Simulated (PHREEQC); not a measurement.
Part of a PHREEQC output (ion-association model, wateq4f.dat) (species under 1e-09 mol/kgw left out):

```
Initial solution 1.

-----------------------------Solution composition------------------------------

	Elements           Molality       Moles

	Cs                4.100e-02   4.100e-02
	F                 4.380e-02   4.380e-02
	Si                5.900e-06   5.900e-06

----------------------------Description of solution----------------------------

                                       pH  =   4.331      Charge balance
                                       pe  =   4.000
                        Activity of water  =   0.999
                 Ionic strength (mol/kgw)  =   4.106e-02
                       Mass of water (kg)  =   1.000e+00
                 Total alkalinity (eq/kg)  =  -2.800e-03
                       Temperature (°C)  =  25.00
                  Electrical balance (eq)  =  -6.411e-17
 Percent error, 100*(Cat-|An|)/(Cat+|An|)  =  -0.00
                               Iterations  =  11
                                  Total H  = 1.110152e+02
                                  Total O  = 5.550622e+01

----------------------------Distribution of species----------------------------

                                               Log       Log       Log    mole V
   Species          Molality    Activity  Molality  Activity     Gamma  cm³/mol

   H+              5.420e-05   4.671e-05    -4.266    -4.331    -0.065      0.00
   H2O             5.551e+01   9.986e-01     1.744    -0.001     0.000     18.07
Cs            4.100e-02
   Cs+             4.100e-02   3.413e-02    -1.387    -1.467    -0.080     (0)
F             4.380e-02
   F-              4.068e-02   3.354e-02    -1.391    -1.474    -0.084     (0)
   HF              2.327e-03   2.349e-03    -2.633    -2.629     0.004     (0)
   HF2-            3.666e-04   3.023e-04    -3.436    -3.520    -0.084     (0)
   H2F2            1.425e-05   1.438e-05    -4.846    -4.842     0.004     (0)
   SiF6-2          5.900e-06   2.888e-06    -5.229    -5.539    -0.310     (0)
Si            5.900e-06
   SiF6-2          5.900e-06   2.888e-06    -5.229    -5.539    -0.310     (0)

------------------------------Saturation indices-------------------------------

  Phase               SI** log IAP   log K(298 K,   1 atm)

  Chalcedony       -6.00     -9.55   -3.55  SiO2
  Cristobalite     -5.96     -9.55   -3.59  SiO2
  H2(g)           -16.66    -19.81   -3.15  H2
  H2O(g)           -1.51     -0.00    1.51  H2O
  O2(g)           -49.87    -52.76   -2.89  O2
  Quartz           -5.57     -9.55   -3.98  SiO2
  Silicagel        -6.53     -9.55   -3.02  SiO2
  SiO2(a)          -6.84     -9.55   -2.71  SiO2

**For a gas, SI = log10(fugacity). Fugacity = pressure * phi / 1 atm.
  For ideal gases, phi = 1.
```

What share of the F does its main species hold, and what mean charge does dissolved F carry?

F- holds 93 % of the F; over all its species the charge per F is -0.94.

This is a speciation only: nothing precipitates in the calculation. Species that the database lacks are ignored. SiF6-2 is the database's only silicon fluoride. Rows of some solids may be left out of the saturation table. The pe isn't typed and stays at its default of 4, so the indices of metals, sulfur and redox gases mean little.
